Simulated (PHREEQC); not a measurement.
Na3PO4 is added in steps, without added water, to 1 kg of water holding 0.0026 mol/kgw HF, 0.27 mol/kgw (CH3)4NF and 0.0031 mol/kgw HCl, at 25 °C. O2 is buffered at 0.21 atm. CO2 is held at log p = -3.4 (atm). Only these solids could form: Halite, Nahcolite, Natron.

Base run: PHREEQC, ion-association model, wateq4f.dat. Each further column changes one thing. The table gives NaCO3- (mol/kgw).

```
Na3PO4 added (mol)      base  (CH3)4NF replaced by (CH3)4NCl at the same molality  diluted 100-fold with water  no solid may form
------------------  --------  ---------------------------------------------------  ---------------------------  -----------------
0                          0                                                    0                            0                  0
0.0105               4.00e-5                                              4.25e-5                     0.000218            4.00e-5
0.0245              0.000761                                             0.000802                      0.00147           0.000761
0.035                0.00189                                              0.00198                      0.00301            0.00189
0.0455               0.00345                                              0.00359                      0.00492            0.00345
0.0595               0.00605                                              0.00627                      0.00792            0.00605
0.07                 0.00833                                              0.00860                       0.0104            0.00833
0.0805                0.0108                                               0.0112                       0.0132             0.0108
0.0945                0.0145                                               0.0149                       0.0170             0.0145
0.105                 0.0174                                               0.0179                       0.0201             0.0174
0.1155                0.0205                                               0.0210                       0.0233             0.0205
0.1295                0.0248                                               0.0253                       0.0277             0.0248
0.14                  0.0281                                               0.0287                       0.0311             0.0281
```

The ionic strength passes 0.7 mol/kgw, the rough limit of the ion-association models, in part of: base; (CH3)4NF replaced by (CH3)4NCl at the same molality; no solid may form. (CH3)4N+ isn't in the database: it is added as a free cation with an ion size of 4 Å. H3PO4, which wateq4f.dat lacks, is added to it with the constant of phreeqc.dat.
